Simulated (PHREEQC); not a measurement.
PHREEQC input (ion-association model, phreeqc.dat):

```
SOLUTION 1
  temp 25
  pressure 500
  units mmol/kgw
  pH 7 charge
  Cl 7.4
  Cu(2) 3.7
  N(5) 2.1
  S(6) 36
  Na 72
END
```

Output (species under 1e-10 mol/kgw left out):

```
Initial solution 1.

-----------------------------Solution composition------------------------------

	Elements           Molality       Moles

	Cl                7.400e-03   7.400e-03
	Cu(2)             3.700e-03   3.700e-03
	N(5)              2.100e-03   2.100e-03
	Na                7.200e-02   7.200e-02
	S(6)              3.600e-02   3.600e-02

----------------------------Description of solution----------------------------

                                       pH  =   2.985      Charge balance
                                       pe  =   4.000
    Specific Conductance (µS/cm,  25°C)  = 7454
                        Density (g/cm³)  =   1.02387
                               Volume (L)  =   0.98229
                        Activity of water  =   0.998
                 Ionic strength (mol/kgw)  =   1.064e-01
                       Mass of water (kg)  =   1.000e+00
                 Total alkalinity (eq/kg)  =  -2.100e-03
                       Temperature (°C)  =  25.00
                           Pressure (atm)  = 500.00
                  Electrical balance (eq)  =   2.007e-14
 Percent error, 100*(Cat-|An|)/(Cat+|An|)  =   0.00
                               Iterations  =   8
                                  Total H  = 1.110145e+02
                                  Total O  = 5.565652e+01

----------------------------Distribution of species----------------------------

                                               Log       Log       Log    mole V
   Species          Molality    Activity  Molality  Activity     Gamma  cm³/mol

   H+              1.252e-03   1.035e-03    -2.902    -2.985    -0.083      0.00
   H2O             5.551e+01   9.980e-01     1.744    -0.001     0.000     17.68
Cl            7.400e-03
   Cl-             7.383e-03   5.663e-03    -2.132    -2.247    -0.115     18.61
   CuCl+           1.702e-05   1.310e-05    -4.769    -4.883    -0.114      0.94
   CuCl2           3.076e-08   3.152e-08    -7.512    -7.501     0.011     31.02
Cu(2)         3.700e-03
   Cu+2            2.332e-03   9.374e-04    -2.632    -3.028    -0.396    -21.94
   CuSO4           1.351e-03   1.385e-03    -2.869    -2.859     0.011     13.09
   CuCl+           1.702e-05   1.310e-05    -4.769    -4.883    -0.114      0.94
   CuCl2           3.076e-08   3.152e-08    -7.512    -7.501     0.011     31.02
   CuOH+           1.077e-08   8.288e-09    -7.968    -8.082    -0.114     (0)
N(5)          2.100e-03
   NO3-            2.100e-03   1.582e-03    -2.678    -2.801    -0.123     29.21
Na            7.200e-02
   Na+             6.817e-02   5.360e-02    -1.166    -1.271    -0.104      0.29
   NaSO4-          3.835e-03   3.025e-03    -2.416    -2.519    -0.103     13.63
S(6)          3.600e-02
   SO4-2           2.997e-02   1.119e-02    -1.523    -1.951    -0.428     13.63
   NaSO4-          3.835e-03   3.025e-03    -2.416    -2.519    -0.103     13.63
   CuSO4           1.351e-03   1.385e-03    -2.869    -2.859     0.011     13.09
   HSO4-           8.478e-04   6.633e-04    -3.072    -3.178    -0.107     39.60

------------------------------Saturation indices-------------------------------

  Phase               SI** log IAP   log K(298 K, 500 atm)

  H2(g)           -14.02    -17.37   -3.35  H2
  H2O(g)           -1.35     -0.00    1.35  H2O
  Halite           -5.16     -3.52    1.64  NaCl
  O2(g)           -54.94    -58.09   -3.16  O2

**For a gas, SI = log10(fugacity). Fugacity = pressure * phi / 1 atm.
  For ideal gases, phi = 1.
```

This is a speciation only: nothing precipitates in the calculation. Under pressure, the constants of complexes without a molar volume in the database are unreliable. Rows of some solids may be left out of the saturation table. The pe isn't typed and stays at its default of 4, so the indices of metals, sulfur and redox gases mean little. Solids without a molar volume get a wrong pressure term in the table.
